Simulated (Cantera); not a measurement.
Charge: 1 mol HMDSO, a varied amount of H2O, 0.21 mol NO, held at 0.000750 bar.

Equilibrium computed with Cantera from the NASA thermochemical tables; the gas is ideal and each condensed phase is pure. Candidate condensed phases: C, C6H6, C7H8, C8H18, H2O, Si, SiC, SiO2, Si2N2O, Si3N4; 151 gas species. The feed counts by its element totals alone. Mutual solubility and eutectic melting of coexisting phases are not modelled. The tables hold silica as quartz up to 1696 K and as liquid above; real silica turns to tridymite and cristobalite and melts near 1996 K. Rates play no part.

Q: What condenses at these points (T in K, n(H2O) in mol): (1573, 0.64); (1273, 0.85); (1473, 6.2); (1673, 4.6); (1423, 8.2); (1423, 6.2); (1273, 3.5); (1273, 0.64)?

A: 
```tsv
T (K)	n(H2O) in mol	condensed phases	Si condensed (%)
1573	0.64	C + SiC	99.8
1273	0.85	C + SiC + Si2N2O	99.9
1473	6.2	SiC + Si2N2O	16.7
1673	4.6	SiC	54.7
1423	8.2	SiO2 + Si2N2O	72.1
1423	6.2	SiC + SiO2 + Si2N2O	60.9
1273	3.5	SiC + SiO2 + Si2N2O	99.7
1273	0.64	C + SiC + Si2N2O	99.9
```
